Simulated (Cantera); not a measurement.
## Reactions in the system Cl-F-Pb

Standard-state values (1 bar) from the NASA 1993 polynomials, evaluated with Cantera. Values are per mole of reaction as written; species without (g) are pure solids or liquids, kept so even where they would boil at 1 bar.

PbCl2 + 2 F(g) = Cl2(g) + PbF2

```csv
T (K),ΔH° (kJ),ΔS° (J/K),ΔG° (kJ),log10 K,condensed phases
473,-478.8,-124.1,-420.1,46.39,"PbCl2(s), PbF2(s)"
573,-479.9,-126.2,-407.6,37.16,"PbCl2(s), PbF2(s)"
673,-476.2,-120.2,-395.3,30.68,"PbCl2(s), PbF2(s)"
773,-472.7,-115.3,-383.6,25.92,"PbCl2(s), PbF2(s)"
873,-495.6,-144.8,-369.2,22.09,"PbCl2(l), PbF2(s)"
973,-498.3,-147.7,-354.6,19.03,"PbCl2(l), PbF2(s)"
1073,-501.6,-150.9,-339.7,16.53,"PbCl2(l), PbF2(s)"
1173,-488.3,-138.8,-325.4,14.49,"PbCl2(l), PbF2(l)"
1273,-489.0,-139.4,-311.5,12.78,"PbCl2(l), PbF2(l)"
1373,-489.7,-139.9,-297.5,11.32,"PbCl2(l), PbF2(l)"
```
